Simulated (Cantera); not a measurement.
Dilute partial oxidation

An isothermal, constant-pressure homogeneous reactor starts with 2.51 % CH4, 0.309 % O2, 96.7 % N2, 0.503 % H2O, equivalence ratio 16, at 1100 K and 750 Torr.

Cantera simulation using GRI-Mech 3.0 (53 species, 325 reactions); the numbers are that mechanism's predictions, not measurements. GRI-Mech 3.0 stops at C3 and has no aromatics, soot or wall deposition, so with more carbon than oxygen in the feed, carbon stays in small species such as C2H2 where larger ones or solid carbon would form.

```
t (s)      x CH4     x O2    x CH2O    x H2O2   x CH2CO
--------  ------  -------  --------  --------  --------
0.000500  0.0251  0.00309    <1e-12  2.90e-12    <1e-12
0.00128   0.0251  0.00309  4.25e-12  1.52e-11    <1e-12
0.00327   0.0251  0.00309  3.04e-11  6.15e-11    <1e-12
0.00836   0.0251  0.00309  2.46e-10  1.71e-10    <1e-12
0.0214    0.0251  0.00309   2.27e-9  3.10e-10    <1e-12
0.0547    0.0251  0.00309   1.89e-8  3.19e-10    <1e-12
0.140     0.0251  0.00309   9.79e-8  2.72e-10    <1e-12
0.358     0.0251  0.00309   3.24e-7  2.78e-10  1.41e-12
0.914     0.0251  0.00309   8.96e-7  3.03e-10  1.43e-11
2.34      0.0251  0.00309   2.29e-6  3.64e-10  1.54e-10
5.98      0.0251  0.00308   5.32e-6  5.04e-10   2.25e-9
15.3      0.0251  0.00306   9.66e-6  7.25e-10   4.79e-8
39.1      0.0249  0.00297   1.20e-5  9.10e-10   1.12e-6
100       0.0242  0.00253   1.39e-5   1.26e-9   1.58e-5
```
x: mole fraction; the columns are a selection and need not sum to one.

Equilibrium at this temperature and pressure: CH4 0.0113, O2 <1e-12, CH2O 1.71e-10, H2O2 <1e-12, CH2CO 9.84e-10 (gas phase only).
